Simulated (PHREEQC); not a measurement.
0.45 g of hydrous ferric oxide (600 m²/g; 0.2 weak and 0.005 strong sites per Fe, Dzombak-Morel constants, diffuse double layer) in 1 kg of water with 0.1 mol/kgw of an inert sodium salt and 0.039 mmol/kgw Ag2SO4, 2.9 mmol/kgw MnCl2 and 0.42 mmol/kgw CdCl2, at 25 °C; the pH is set by adding NaOH or the inert anion's acid. The system is closed to oxygen. CO2 from the air is kept out. No solid was allowed to form.

All values are PHREEQC results (ion-association model, wateq4f.dat), not measurements.

```csv
pH,S sorbed (%),Ag sorbed (%),Mn sorbed (%),Cd sorbed (%),surface charge σ (C/m²),surface potential ψ (mV)
4,98.2,0.0,0.0,0.0,0.301,141
4.38,97.5,0.0,0.0,0.1,0.270,135
4.75,95.8,0.0,0.0,0.2,0.232,128
5.12,92.2,0.1,0.1,0.8,0.192,118
5.88,68.6,0.1,0.6,2.8,0.120,95
6.25,47.3,0.1,1.0,4.2,0.094,83
6.62,28.7,0.2,2.4,8.1,0.076,73
7,19.3,0.3,5.5,15.8,0.068,68
7.38,14.7,0.4,9.0,23.7,0.068,68
7.75,10.0,0.6,11.9,29.6,0.070,69
8.12,5.7,0.7,13.9,33.1,0.070,70
8.88,1.2,0.8,15.7,35.2,0.071,70
9.25,0.5,0.8,16.1,34.2,0.070,70
9.62,0.2,0.8,16.5,31.7,0.069,69
10,0.1,0.9,17.2,26.6,0.067,68
```

Along this series the solution becomes supersaturated in solids that the run did not let form, among them Pyrochroite, Cd(OH)2, Cerargyrite.
